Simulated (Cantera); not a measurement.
**Thermodynamics of silicon oxide and oxynitride deposition, feed HMDSO + H2O + N2**

Feed: 1 mol HMDSO, 0.65 mol H2O, 70 mol N2.

Method: chemical equilibrium by Gibbs-energy minimisation in Cantera with the NASA 1993 tables (ideal gas, pure condensed phases). Candidate condensed phases: C, C6H6, C7H8, C8H18, H2O, Si, SiC, SiO2, Si2N2O, Si3N4; 151 gas species. The feed counts by its element totals alone. N2 is the only nitrogen source here; it is nearly inert below about 1500 K, so the nitride shown seldom forms there in practice. Mutual solubility and eutectic melting of coexisting phases are not modelled. Kinetics and transport are ignored.

Stable condensed phases:

```
T in K \ P in Pa
              5     13     36     98    260    710   1900   5100  14000  37000 100000
   1675       A      A      A      A      A      A      A      A      A      B      B
   1625       A      A      A      A      A      A      A      A      C      B      B
   1575       A      A      A      A      A      A      A      C      B      B      B
   1525       A      A      A      A      A      A      A      B      B      B      B
   1475       A      A      A      A      A      A      B      B      B      B      B
   1425       A      A      A      A      A      B      B      B      B      B      B
   1375       A      A      A      A      B      B      B      B      B      B      B
   1325       A      A      A      B      B      B      B      B      B      B      B
   1275       A      C      B      B      B      B      B      B      B      B      B
   1225       B      B      B      B      B      B      B      B      B      B      B
   1175       B      B      B      B      B      B      B      B      B      B      B
   1125       B      B      B      B      B      B      B      B      B      D      D
```

A: C + SiC; B: C + Si2N2O; C: C + SiC + Si2N2O; D: C + SiO2 + Si2N2O.
